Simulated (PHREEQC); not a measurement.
PHREEQC input (ion-association model, wateq4f.dat):

```
SOLUTION_SPECIES
  PO4-3 + 3H+ = H3PO4  # constants of phreeqc.dat
    -log_k 21.721
    -delta_h -10.1 kJ
SOLUTION 1
  temp 67
  units mmol/kgw
  pH 7 charge
  S(6) 8.9
  K 24.4
  P 11
END
```

Output (species under 1e-12 mol/kgw left out):

```
Initial solution 1.

-----------------------------Solution composition------------------------------

	Elements           Molality       Moles

	K                 2.440e-02   2.440e-02
	P                 1.100e-02   1.100e-02
	S(6)              8.900e-03   8.900e-03

----------------------------Description of solution----------------------------

                                       pH  =   2.957      Charge balance
                                       pe  =   4.000
                        Activity of water  =   0.999
                 Ionic strength (mol/kgw)  =   3.133e-02
                       Mass of water (kg)  =   1.000e+00
                 Total alkalinity (eq/kg)  =  -4.400e-03
                       Temperature (°C)  =  67.00
                  Electrical balance (eq)  =   7.286e-17
 Percent error, 100*(Cat-|An|)/(Cat+|An|)  =   0.00
                               Iterations  =  10
                                  Total H  = 1.110388e+02
                                  Total O  = 5.558582e+01

----------------------------Distribution of species----------------------------

                                               Log       Log       Log    mole V
   Species          Molality    Activity  Molality  Activity     Gamma  cm³/mol

   H+              1.278e-03   1.103e-03    -2.894    -2.957    -0.064      0.00
   OH-             1.454e-10   1.206e-10    -9.838    -9.919    -0.081     (0)
   H2O             5.551e+01   9.992e-01     1.744    -0.000     0.000     18.39
K             2.440e-02
   K+              2.338e-02   1.941e-02    -1.631    -1.712    -0.081     (0)
   KSO4-           1.020e-03   8.594e-04    -2.992    -3.066    -0.074     (0)
   KHPO4-          2.379e-08   2.005e-08    -7.624    -7.698    -0.074     (0)
P             1.100e-02
   H2PO4-          9.085e-03   7.656e-03    -2.042    -2.116    -0.074     (0)
   H3PO4           1.914e-03   1.928e-03    -2.718    -2.715     0.003     (0)
   HPO4-2          1.063e-06   5.298e-07    -5.973    -6.276    -0.303     (0)
   KHPO4-          2.379e-08   2.005e-08    -7.624    -7.698    -0.074     (0)
S(6)          8.900e-03
   SO4-2           6.671e-03   3.314e-03    -2.176    -2.480    -0.304     (0)
   HSO4-           1.209e-03   1.011e-03    -2.918    -2.995    -0.077     (0)
   KSO4-           1.020e-03   8.594e-04    -2.992    -3.066    -0.074     (0)

------------------------------Saturation indices-------------------------------

  Phase               SI** log IAP   log K(340 K,   1 atm)

  H2(g)           -13.91    -17.22   -3.31  H2
  H2O(g)           -0.56     -0.00    0.56  H2O
  O2(g)           -42.97    -46.05   -3.08  O2

**For a gas, SI = log10(fugacity). Fugacity = pressure * phi / 1 atm.
  For ideal gases, phi = 1.
```

This is a speciation only: nothing precipitates in the calculation. H3PO4, which wateq4f.dat lacks, is added to it with the constant of phreeqc.dat. Away from 25 °C the constants follow the database's enthalpies or fits; those with neither stay at their 25 °C values. Rows of some solids may be left out of the saturation table. The pe isn't typed and stays at its default of 4, so the indices of metals, sulfur and redox gases mean little. Solids whose constants lack an enthalpy keep their 25 °C log K in the table.
